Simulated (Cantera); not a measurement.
## SiHCl3 + C2H4 + H2 + C2H2 (silicon carbide growth)

Input: 1 mol SiHCl3, 0.15 mol C2H4, 240 mol H2, a varied amount of C2H2, held at 1.00 bar.

Equilibrium computed with Cantera from the NASA thermochemical tables; the gas is ideal and each condensed phase is pure. Candidate condensed phases: C, C6H6, C7H8, C8H18, Si, SiC; 109 gas species. Mutual solubility and eutectic melting of coexisting phases are not modelled. The tables' values for SiCl3 are old estimates. The numbers say what is thermodynamically allowed, not how fast it happens.

**Question.** Map the stable condensed phases over T = 1000, 1150, 1300, 1450, 1600, 1750, 1900, 2050, 2200, 2350, 2500 K and n(C2H2) in mol = 0.034, 0.043, 0.055, 0.07, 0.089, 0.11, 0.14, 0.18, 0.23, 0.3, 0.38, 0.48.

**Answer.** 
```
T in K \ n(C2H2) in mol
         0.034 0.043 0.055  0.07 0.089  0.11  0.14  0.18  0.23   0.3  0.38  0.48
   2500      A     A     A     A     A     A     A     A     A     A     A     A
   2350      B     B     B     B     B     B     B     B     B     B     B     B
   2200      C     C     C     C     C     C     C     C     B     B     B     B
   2050      C     C     C     C     C     C     C     C     C     B     B     B
   1900      C     C     C     C     C     C     C     C     C     B     B     B
   1750      C     C     C     C     C     C     C     C     C     B     B     B
   1600      C     C     C     C     C     C     C     C     C     B     B     B
   1450      C     C     C     C     C     C     C     C     C     B     B     B
   1300      C     C     C     C     C     C     C     C     C     B     B     B
   1150      C     C     C     C     C     C     C     C     B     B     B     B
   1000      B     B     B     B     B     B     B     B     B     B     B     B
```
A: gas only; B: SiC; C: Si + SiC.
